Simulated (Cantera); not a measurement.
Cantera with NASA thermochemical tables; ideal gases at 1 bar, condensed phases pure. Values are per mole of reaction as written; species without (g) are pure solids or liquids, kept so even where they would boil at 1 bar.

2 NO₂(g) + 4 Ca ⇌ 4 CaO + N₂(g), with ΔH° = -2608.7 kJ and ΔS° = -305.8 J/K at 300 K.

How far is the shortcut ΔG° ≈ ΔH°(300 K) − T·ΔS°(300 K) from the full temperature-dependent value at 1150, 1175, 1200, 1225, 1250, 1275, 1300 K?


```tsv
T (K)	shortcut (kJ)	full (kJ)	difference (kJ)	difference in log10 K	condensed phases
1150	-2257.1	-2268.6	11.5	-0.52	Ca(l), CaO(s)
1175	-2249.4	-2260.7	11.2	-0.50	Ca(l), CaO(s)
1200	-2241.8	-2252.8	11.0	-0.48	Ca(l), CaO(s)
1225	-2234.2	-2244.8	10.7	-0.46	Ca(l), CaO(s)
1250	-2226.5	-2236.9	10.4	-0.43	Ca(l), CaO(s)
1275	-2218.9	-2229.0	10.1	-0.41	Ca(l), CaO(s)
1300	-2211.2	-2221.1	9.8	-0.39	Ca(l), CaO(s)
```
The shortcut ignores heat capacities and the phase changes listed.
